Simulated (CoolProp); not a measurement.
A single-stage vapour-compression cycle with the fluid: evaporating at 282.15 K (dew point), condensing at 307.15 K (bubble point), superheat 5 K, subcooling 0 K, compressor efficiency 0.85, no pressure losses. The same conditions are run with several fluids, on thermodynamics alone (safety and materials aside).

Computed with CoolProp (reference Helmholtz-energy equation of state of each fluid (acetone: Lemmon 2006; R404A: Lemmon 2003; carbonyl sulfide: Lemmon 2006; R1224YDZ: Akasaka 2023; CF3OCH3 (HFE-143m): Akasaka 2012; propylene: Lemmon 2013)). Blends and air are pseudo-pure fits.

| fluid | cooling COP | pressure ratio | discharge temperature (K) | refrigerating effect (kJ/kg) | volumetric capacity (kJ/m³) |
|---|---|---|---|---|---|
| acetone | 8.96 | 3.04 | 331.0 | 503 | 183 |
| R404A | 7.63 | 2.00 | 317.1 | 125 | 4880 |
| carbonyl sulfide | 8.36 | 1.89 | 334.6 | 232 | 5560 |
| R1224YDZ | 8.68 | 2.50 | 312.5 | 148 | 768 |
| CF3OCH3 (HFE-143m) | 8.37 | 2.12 | 315.0 | 160 | 2610 |
| propylene | 8.18 | 1.90 | 320.3 | 306 | 4730 |
